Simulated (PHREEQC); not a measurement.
0.44 mol of Pyrite (FeS2) reacts with 1 kg of water holding 46 mmol/kgw CaCl2 and 0.1 mmol/kgw Na2SO4 at 25 °C by the database's rate law, with log area 0.4 (m² per mol), exponents 0.67, 0.5 (O2) and -0.11 (H+). O2 is buffered at 0.21 atm. No CO2 enters from the air. Only these solids could form: Gypsum, Fe(OH)3(a), Halite.

The series has 16 steps of time (s), from 20000 to 2.00e7.

Equilibrium calculation in PHREEQC: ion-association model, phreeqc.dat.

Q: Which solids form, in which order, and at which step of the series does each first stand?

A: Fe(OH)3(a) from the start (pH 4.67), last present at time = 200000 s.

Complexes and solids missing from the database can't appear.
